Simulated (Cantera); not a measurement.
Cantera with NASA thermochemical tables; ideal gases at 1 bar, condensed phases pure. Values are per mole of reaction as written; species without (g) are pure solids or liquids, kept so even where they would boil at 1 bar.

2 S + Ni3S4 → 3 NiS2

```tsv
T (K)	ΔH° (kJ)	ΔS° (J/K)	ΔG° (kJ)	log10 K	condensed phases
350	?	?	?	?	S(s), Ni3S4(s), NiS2(s)
400	-98.0	-47.6	-78.9	10.31	S(l), Ni3S4(s), NiS2(s)
450	?	?	?	?	S(l), Ni3S4(s), NiS2(s)
500	-102.3	-57.2	-73.7	7.70	S(l), Ni3S4(s), NiS2(s)
550	?	?	?	?	S(l), Ni3S4(s), NiS2(s)
600	?	?	?	?	S(l), Ni3S4(s), NiS2(s)
```

Problem. What belongs in the gaps?

Solution. 
- 350, ΔH° (kJ): -93.1
- 350, ΔS° (J/K): -35.0
- 350, ΔG° (kJ): -80.9
- 350, log10 K: 12.07
- 450, ΔH° (kJ): -99.9
- 450, ΔS° (J/K): -52.1
- 450, ΔG° (kJ): -76.4
- 450, log10 K: 8.87
- 550, ΔH° (kJ): -104.9
- 550, ΔS° (J/K): -62.1
- 550, ΔG° (kJ): -70.7
- 550, log10 K: 6.72
- 600, ΔH° (kJ): -107.4
- 600, ΔS° (J/K): -66.5
- 600, ΔG° (kJ): -67.5
- 600, log10 K: 5.88
